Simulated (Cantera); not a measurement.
## Dilute partial oxidation

An isothermal, constant-pressure homogeneous reactor starts with 2.40 % C₂H₄, 1.44 % O₂, 96.2 % N₂, at 1475 K and 740000 Pa.

Model: GRI-Mech 3.0 (53 species, 325 reactions), integrated in Cantera. GRI-Mech 3.0 was tuned for natural gas; its chemistry of ethylene as a main component is partial and can be far from experiment. GRI-Mech 3.0 stops at C3 and has no aromatics, soot or wall deposition, so with more carbon than oxygen in the feed, carbon stays in small species such as C2H2 where larger ones or solid carbon would form.

```
t (s)       x C₂H₄      x O₂     x HO₂     x CH₃       x H   x CH₂CO
--------  --------  --------  --------  --------  --------  --------
2.00e-6     0.0240    0.0144   2.59e-9   3.43e-9   3.90e-9   5.66e-9
5.79e-6     0.0240    0.0144   8.81e-8   1.15e-7   8.08e-8   1.94e-7
1.68e-5     0.0225    0.0135   7.82e-5  0.000217  0.000122  0.000467
4.85e-5     0.0117   0.00531   1.67e-5  0.000180   4.68e-5   0.00196
0.000140   0.00809   0.00256   3.98e-6   8.57e-5   1.87e-5   0.00141
0.000406   0.00554   0.00117   1.07e-6   4.28e-5   9.36e-6  0.000799
0.00118    0.00339  0.000498   2.82e-7   2.12e-5   4.91e-6  0.000323
0.00340    0.00181  0.000202   6.72e-8   1.00e-5   2.45e-6   8.12e-5
0.00985   0.000951   7.44e-5   1.40e-8   4.87e-6   1.22e-6   1.44e-5
0.0285    0.000633   1.79e-5   2.29e-9   3.05e-6   7.71e-7   2.75e-6
0.0825    0.000591   8.62e-7  9.82e-11   2.60e-6   6.67e-7   8.57e-7
0.239     0.000601  1.91e-10    <1e-12   2.51e-6   6.71e-7   7.43e-7
0.691     0.000624    <1e-12    <1e-12   2.38e-6   6.91e-7   6.79e-7
2.00      0.000649    <1e-12    <1e-12   2.21e-6   7.18e-7   5.96e-7
```
x: mole fraction; the columns are a selection and need not sum to one.

Equilibrium at this temperature and pressure: C₂H₄ 9.30e-5, O₂ <1e-12, HO₂ <1e-12, CH₃ 8.72e-7, H 8.92e-7, CH₂CO 2.07e-8 (gas phase only).
